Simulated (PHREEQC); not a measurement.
Part of a PHREEQC output (ion-association model, wateq4f.dat) (species under 1e-09 mol/kgw left out):

```
Initial solution 1.

-----------------------------Solution composition------------------------------

	Elements           Molality       Moles

	F                 5.791e-01   5.791e-01
	N(-3)             6.700e-04   6.700e-04
	Si                1.300e-03   1.300e-03

----------------------------Description of solution----------------------------

                                       pH  =   1.736      Charge balance
                                       pe  =   4.000
                        Activity of water  =   0.991
                 Ionic strength (mol/kgw)  =   2.299e-02
                       Mass of water (kg)  =   1.000e+00
                 Total alkalinity (eq/kg)  =  -5.785e-01
                       Temperature (°C)  =  73.00
                  Electrical balance (eq)  =  -2.385e-17
 Percent error, 100*(Cat-|An|)/(Cat+|An|)  =  -0.00
                               Iterations  =  12
                                  Total H  = 1.115884e+02
                                  Total O  = 5.550622e+01

----------------------------Distribution of species----------------------------

                                               Log       Log       Log    mole V
   Species          Molality    Activity  Molality  Activity     Gamma  cm³/mol

   H+              2.102e-02   1.838e-02    -1.677    -1.736    -0.058      0.00
   H2O             5.551e+01   9.912e-01     1.744    -0.004     0.000     18.46
F             5.791e-01
   HF              4.071e-01   4.092e-01    -0.390    -0.388     0.002     (0)
   H2F2            6.648e-02   6.684e-02    -1.177    -1.175     0.002     (0)
   HF2-            1.223e-02   1.036e-02    -1.913    -1.985    -0.072     (0)
   F-              6.862e-03   5.810e-03    -2.164    -2.236    -0.072     (0)
   SiF6-2          1.300e-03   6.958e-04    -2.886    -3.158    -0.271     (0)
N(-3)         6.700e-04
   NH4+            6.700e-04   5.701e-04    -3.174    -3.244    -0.070     (0)
Si            1.300e-03
   SiF6-2          1.300e-03   6.958e-04    -2.886    -3.158    -0.271     (0)

------------------------------Saturation indices-------------------------------

  Phase               SI** log IAP   log K(346 K,   1 atm)

  Chalcedony       -8.26    -11.33   -3.07  SiO2
  Cristobalite     -8.31    -11.33   -3.03  SiO2
  H2(g)           -11.47    -14.80   -3.33  H2
  H2O(g)           -0.44     -0.00    0.44  H2O
  NH3(g)          -10.43     -9.49    0.94  NH3
  O2(g)           -46.35    -49.44   -3.09  O2
  Quartz           -7.96    -11.33   -3.37  SiO2
  Silicagel        -8.77    -11.33   -2.57  SiO2
  SiO2(a)          -8.96    -11.33   -2.37  SiO2

**For a gas, SI = log10(fugacity). Fugacity = pressure * phi / 1 atm.
  For ideal gases, phi = 1.
```

### Question
What share of the F does its main species hold, and what mean charge does dissolved F carry?

### Answer
HF holds 70 % of the F; over all its species the charge per F is -0.04.

Precipitation was switched off in this run. wateq4f.dat counts part of the HF as a dimer, H2F2, which phreeqc.dat doesn't know; its constant is uncertain. Away from 25 °C the constants follow the database's enthalpies or fits; those with neither stay at their 25 °C values. SiF6-2 is the database's only silicon fluoride. Rows of some solids may be left out of the saturation table. The pe isn't typed and stays at its default of 4, so the indices of metals, sulfur and redox gases mean little. Solids whose constants lack an enthalpy keep their 25 °C log K in the table.
